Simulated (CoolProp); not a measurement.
A single-stage vapour-compression cycle with CHF3 (R23): evaporating at 193.15 K (dew point), condensing at 244.15 K (bubble point), superheat 2 K, subcooling 2 K, compressor efficiency 0.75, no pressure losses. Each further row changes one setting.

Model: reference Helmholtz-energy equation of state, Penoncello 2003, in CoolProp.

```csv
case,cooling COP,pressure ratio,discharge temperature (K),refrigerating effect (kJ/kg),volumetric capacity (kJ/m³)
as stated,2.18,9.16,320.8,175,896
evaporating temperature 198.15 K,2.55,6.97,310.3,___,___
condensing temperature 239.15 K,___,7.72,310.1,182,932
subcooling 7 K,___,9.16,320.8,182,932
superheat 12 K,2.14,9.16,___,181,877
compressor efficiency 0.65,___,9.16,335.6,175,896
```

**Question.** Complete the blanks.

**Answer.** 
- evaporating temperature 198.15 K, refrigerating effect (kJ/kg): 177
- evaporating temperature 198.15 K, volumetric capacity (kJ/m³): 1170
- condensing temperature 239.15 K, cooling COP: 2.49
- subcooling 7 K, cooling COP: 2.27
- superheat 12 K, discharge temperature (K): 334.6
- compressor efficiency 0.65, cooling COP: 1.89
